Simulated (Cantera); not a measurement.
**Gas-phase reforming**

A perfectly stirred reactor is fed with 35.3 % CH₄, 63.5 % CO₂, 1.27 % N₂, at 2.37 atm; it is held at 1973 K, and followed from long to short residence time.

Model: GRI-Mech 3.0 (53 species, 325 reactions), integrated in Cantera.

| τ (s) | x CH₄ | x CO₂ | x OH | x HO₂ | x C₂H₂ | x H₂O₂ |
|---|---|---|---|---|---|---|
| 1.1 | 0.00170 | 0.0490 | 1.82e-5 | 5.39e-12 | 0.000597 | 1.92e-11 |
| 0.43 | 0.00327 | 0.0513 | 1.89e-5 | 5.82e-12 | 0.00215 | 2.07e-11 |
| 0.17 | 0.00569 | 0.0566 | 2.05e-5 | 6.87e-12 | 0.00619 | 2.43e-11 |
| 0.069 | 0.00906 | 0.0666 | 2.34e-5 | 9.08e-12 | 0.0142 | 3.17e-11 |
| 0.028 | 0.0137 | 0.0844 | 2.80e-5 | 1.35e-11 | 0.0273 | 4.54e-11 |
| 0.011 | 0.0203 | 0.115 | 3.40e-5 | 2.16e-11 | 0.0455 | 6.70e-11 |
| 0.0044 | 0.0302 | 0.160 | 3.90e-5 | 3.29e-11 | 0.0649 | 8.83e-11 |
| 0.0018 | 0.0474 | 0.227 | 3.90e-5 | 4.22e-11 | 0.0797 | 8.89e-11 |
| 0.00071 | 0.0808 | 0.324 | 3.12e-5 | 4.32e-11 | 0.0820 | 5.82e-11 |
x: mole fraction; the columns are a selection and need not sum to one.
